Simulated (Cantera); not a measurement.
Source: NASA polynomial tables (part measured, part estimated), evaluated in Cantera. Values are per mole of reaction as written; species without (g) are pure solids or liquids, kept so even where they would boil at 1 bar.

2 F₂(g) + 2 K(g) + H₂(g) ⇌ 2 KHF₂

```json
[
 {"T (K)": "398", "ΔH° (kJ)": "…", "ΔS° (J/K)": "…", "ΔG° (kJ)": "…", "log10 K": "…", "condensed phases": "KHF₂(s)"},
 {"T (K)": "598", "ΔH° (kJ)": "-1990.6", "ΔS° (J/K)": "-544.1", "ΔG° (kJ)": "-1665.2", "log10 K": "145.45", "condensed phases": "KHF₂(l)"},
 {"T (K)": "798", "ΔH° (kJ)": "-1977.3", "ΔS° (J/K)": "-524.9", "ΔG° (kJ)": "-1558.4", "log10 K": "102.01", "condensed phases": "KHF₂(l)"},
 {"T (K)": "998", "ΔH° (kJ)": "…", "ΔS° (J/K)": "…", "ΔG° (kJ)": "…", "log10 K": "…", "condensed phases": "KHF₂(l)"},
 {"T (K)": "1198", "ΔH° (kJ)": "…", "ΔS° (J/K)": "…", "ΔG° (kJ)": "…", "log10 K": "…", "condensed phases": "KHF₂(l)"}
]
```

Q: Some entries are withheld; supply them.

A: 
- 398, ΔH° (kJ): -2037.6
- 398, ΔS° (J/K): -640.2
- 398, ΔG° (kJ): -1782.8
- 398, log10 K: 233.98
- 998, ΔH° (kJ): -1964.4
- 998, ΔS° (J/K): -510.5
- 998, ΔG° (kJ): -1454.9
- 998, log10 K: 76.15
- 1198, ΔH° (kJ): -1952.0
- 1198, ΔS° (J/K): -499.2
- 1198, ΔG° (kJ): -1354.0
- 1198, log10 K: 59.04
